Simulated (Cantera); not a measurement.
Charge: 1 mol CH₃SiH₃, a varied amount of H₂, equilibrated at 0.150 bar.

Method: chemical equilibrium by Gibbs-energy minimisation in Cantera with the NASA 1993 tables (ideal gas, pure condensed phases). Candidate condensed phases: C, C₆H₆, C₇H₈, C₈H₁₈, Si, SiC; 87 gas species. The feed counts by its element totals alone. Mutual solubility and eutectic melting of coexisting phases are not modelled. Equilibrium is a limit: real reactors are often held back by kinetics, nucleation or transport.

Stable condensed phases, one row left out:

```
T in °C \ n(H₂) in mol
          15  29  57 110 230 450 890
   1652    A   A   A   A   A   A   A
   1602    A   A   A   A   A   A   A
   1552    A   A   A   A   A   A   A
   1502    A   A   A   A   A   A   A
   1452    A   A   A   A   A   A   A
   1402    A   A   A   A   A   A   A
   1352    A   A   A   A   A   A   A
   1302    A   A   A   A   A   A   A
   1252    A   A   A   A   A   B   B
   1152    A   A   B   B   B   B   B
   1102    A   A   B   B   B   B   B
   1052    A   B   B   B   B   B   B
```

A: SiC; B: Si + SiC.

Problem. Give the row for 1202 °C.

Solution. 15: SiC; 29: SiC; 57: SiC; 110: Si + SiC; 230: Si + SiC; 450: Si + SiC; 890: Si + SiC.
